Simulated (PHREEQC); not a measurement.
Part of a PHREEQC output (ion-association model, phreeqc.dat) (species under 1e-09 mol/kgw left out):

```
Initial solution 1.

-----------------------------Solution composition------------------------------

	Elements           Molality       Moles

	F                 8.160e-03   8.160e-03
	N(-3)             2.800e-04   2.800e-04
	P                 2.400e-03   2.400e-03

----------------------------Description of solution----------------------------

                                       pH  =   2.538      Charge balance
                                       pe  =   4.000
    Specific Conductance (µS/cm,  25°C)  = 1182
                        Density (g/cm³)  =   0.99727
                               Volume (L)  =   1.00314
                        Activity of water  =   1.000
                 Ionic strength (mol/kgw)  =   3.347e-03
                       Mass of water (kg)  =   1.000e+00
                 Total alkalinity (eq/kg)  =  -1.028e-02
                       Temperature (°C)  =  25.00
                  Electrical balance (eq)  =  -3.737e-14
 Percent error, 100*(Cat-|An|)/(Cat+|An|)  =  -0.00
                               Iterations  =   8
                                  Total H  = 1.110286e+02
                                  Total O  = 5.551582e+01

----------------------------Distribution of species----------------------------

                                               Log       Log       Log    mole V
   Species          Molality    Activity  Molality  Activity     Gamma  cm³/mol

   H+              3.067e-03   2.894e-03    -2.513    -2.538    -0.025      0.00
   H2O             5.551e+01   9.998e-01     1.744    -0.000     0.000     18.07
F             8.160e-03
   HF              6.487e-03   6.492e-03    -2.188    -2.188     0.000     12.50
   F-              1.594e-03   1.495e-03    -2.798    -2.825    -0.028     -1.29
   HF2-            3.967e-05   3.725e-05    -4.401    -4.429    -0.027     22.09
N(-3)         2.800e-04
   NH4+            2.800e-04   2.624e-04    -3.553    -3.581    -0.028     17.99
P             2.400e-03
   H2PO4-          1.714e-03   1.611e-03    -2.766    -2.793    -0.027     33.24
   H3PO4           6.862e-04   6.867e-04    -3.164    -3.163     0.000     47.41
   HPO4-2          4.430e-08   3.456e-08    -7.354    -7.461    -0.108      6.81

------------------------------Saturation indices-------------------------------

  Phase               SI** log IAP   log K(298 K,   1 atm)

  H2(g)           -13.13    -16.23   -3.10  H2
  H2O(g)           -1.50     -0.00    1.50  H2O
  NH3(g)          -12.08    -10.29    1.80  NH3
  O2(g)           -57.03    -59.93   -2.89  O2

**For a gas, SI = log10(fugacity). Fugacity = pressure * phi / 1 atm.
  For ideal gases, phi = 1.
```

Question: What share of the P does its main species hold, and what mean charge does dissolved P carry?

Answer: H2PO4- holds 71 % of the P; over all its species the charge per P is -0.71.

Precipitation was switched off in this run. Species that the database lacks are ignored. Rows of some solids may be left out of the saturation table. The pe isn't typed and stays at its default of 4, so the indices of metals, sulfur and redox gases mean little.
